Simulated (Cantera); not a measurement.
An isothermal, constant-pressure homogeneous reactor starts with C₂H₄ : O₂ : N₂ = 0.0025 : 0.0035 : 1 (molar parts), equivalence ratio 2.1, at 1500 K and 11.0 bar. Integrator tolerance rtol = 1e-08.

Detailed kinetics in Cantera: GRI-Mech 3.0 (53 species, 325 reactions). GRI-Mech 3.0 was tuned for natural gas; its chemistry of ethylene as a main component is partial and can be far from experiment.

Q: What does this change do: O2 0.0035 to 0.016 parts?

A: 
| quantity | before | after |
|---|---|---|
| x(C₂H₄) at 2.00 s | 3.14e-6 (gas-phase equilibrium <1e-12) | <1e-12 (gas-phase equilibrium <1e-12) |
| x(O₂) at 2.00 s | <1e-12 (gas-phase equilibrium <1e-12) | 0.00834 (gas-phase equilibrium 0.00821) |
| x(CH₂O) at 2.00 s | 9.79e-9 (gas-phase equilibrium 7.52e-11) | <1e-12 (gas-phase equilibrium <1e-12) |
| x(HO₂) at 2.00 s | <1e-12 (gas-phase equilibrium <1e-12) | 6.97e-9 (gas-phase equilibrium 6.88e-9) |
| x(NO) at 2.00 s | 3.24e-8 (gas-phase equilibrium 6.49e-10) | 1.53e-6 (gas-phase equilibrium 0.000271) |
| x(CO) at 2.00 s | 0.00286 (gas-phase equilibrium 0.00432) | 7.98e-8 (gas-phase equilibrium 8.05e-8) |

Q: What does this change do: 0.075 parts CH4 added?

A: 
```
quantity                                             before                                    after
-----------------  ----------------------------------------  ---------------------------------------
x(C₂H₄) at 2.00 s    3.14e-6 (gas-phase equilibrium <1e-12)  0.00384 (gas-phase equilibrium 0.00138)
x(O₂) at 2.00 s       <1e-12 (gas-phase equilibrium <1e-12)    <1e-12 (gas-phase equilibrium <1e-12)
x(CH₂O) at 2.00 s  9.79e-9 (gas-phase equilibrium 7.52e-11)  5.99e-9 (gas-phase equilibrium 2.34e-9)
x(HO₂) at 2.00 s      <1e-12 (gas-phase equilibrium <1e-12)    <1e-12 (gas-phase equilibrium <1e-12)
x(NO) at 2.00 s    3.24e-8 (gas-phase equilibrium 6.49e-10)    <1e-12 (gas-phase equilibrium <1e-12)
x(CO) at 2.00 s     0.00286 (gas-phase equilibrium 0.00432)  0.00353 (gas-phase equilibrium 0.00613)
```
GRI-Mech 3.0 stops at C3 and has no aromatics, soot or wall deposition, so with more carbon than oxygen in the feed, carbon stays in small species such as C2H2 where larger ones or solid carbon would form.
